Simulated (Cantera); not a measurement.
**Ti(NMe2)4 + H2O (titanium nitride, carbide and oxide coatings)**

Charge: 1 mol Ti(NMe2)4, 0.62 mol H2O, held at 23.0 mbar.

Equilibrium computed with Cantera from the NASA thermochemical tables; the gas is ideal and each condensed phase is pure. Candidate condensed phases: C, C6H6, C7H8, C8H18, H2O, Ti, TiC, TiN, TiO, TiO2, Ti2O3, Ti3O5, Ti4O7; 139 gas species. The feed counts by its element totals alone. TiN, TiC: taken at fixed stoichiometry. Condensed phases not in the tables: solid solutions among these carbides, nitrides and lower oxides. The numbers say what is thermodynamically allowed, not how fast it happens.

From 1148 K to 1373 K the condensed part is C(graphite) + TiN(s). From 1448 K to 1673 K the condensed part is C(graphite) + TiC(s).

```tsv
T (K)	x H2	x N2	x CO	x HCN	n C(graphite)	n TiN(s)	n TiC(s)
1148	0.856	0.102	0.0420	1.20e-5	7.37	1.00	0
1223	0.856	0.102	0.0421	2.82e-5	7.38	1.00	0
1298	0.856	0.102	0.0421	6.00e-5	7.38	1.00	0
1373	0.856	0.102	0.0421	0.000117	7.38	1.00	0
1448	0.828	0.131	0.0407	0.000238	6.38	0	1.00
1523	0.828	0.131	0.0407	0.000408	6.37	0	1.00
1598	0.827	0.131	0.0407	0.000665	6.37	0	1.00
1673	0.827	0.131	0.0407	0.00104	6.36	0	1.00
```
x: gas mole fraction; n: condensed amount in mol.
